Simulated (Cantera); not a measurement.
**Premixed flame**

A freely propagating, adiabatic, planar premixed flame of 7.38 % C₂H₄, 20.1 % O₂, 72.5 % N₂, unburnt at 525 K and 1.00 atm; multicomponent transport, grid criteria slope 0.08 and curve 0.16, no radiation.

Cantera simulation using GRI-Mech 3.0 (53 species, 325 reactions); the numbers are that mechanism's predictions, not measurements. GRI-Mech 3.0 was tuned for natural gas; its chemistry of ethylene as a main component is partial and can be far from experiment. Burning velocities carry a grid error of a few per cent, more on coarse grids.

```csv
z (mm),T (K),u (m/s),x C₂H₄,x O₂,x HCN,x CH₃,x C₂H₆,x H₂O
-0.663,525,2.29,0.0738,0.201,<1e-8,<1e-8,<1e-8,1.52e-6
-0.442,525,2.29,0.0737,0.201,<1e-8,2.88e-8,1.89e-8,2.45e-5
-0.331,526,2.30,0.0736,0.201,<1e-8,1.72e-7,1.95e-7,0.000148
-0.221,538,2.36,0.0732,0.199,<1e-8,1.48e-6,3.77e-6,0.00130
-0.110,803,3.58,0.0633,0.177,2.22e-7,0.000219,0.000243,0.0206
-0.0552,1262,5.76,0.0390,0.134,1.17e-6,0.00102,0.000312,0.0522
0,1703,7.94,0.0117,0.0860,3.84e-6,0.00133,5.23e-5,0.0838
0.0552,1956,9.21,0.00132,0.0529,6.57e-6,0.000516,1.44e-6,0.102
0.110,2040,9.61,6.18e-5,0.0364,4.99e-6,7.22e-5,1.09e-8,0.109
0.221,2084,9.77,6.12e-8,0.0256,1.09e-6,4.88e-7,<1e-8,0.110
0.442,2134,9.93,<1e-8,0.0208,5.03e-8,<1e-8,<1e-8,0.107
0.884,2196,10.2,<1e-8,0.0184,<1e-8,<1e-8,<1e-8,0.109
1.77,2275,10.5,<1e-8,0.0161,<1e-8,<1e-8,<1e-8,0.114
```
x: mole fraction of selected species; z is measured from the peak of heat release.

```yaml
laminar_burning_velocity: 229 cm/s
thermal_thickness: 0.221 mm
peak x(HCN): 6.61e-6
peak x(CH₃): 0.00139
peak x(C₂H₆): 0.000369
grid_points: 151
```
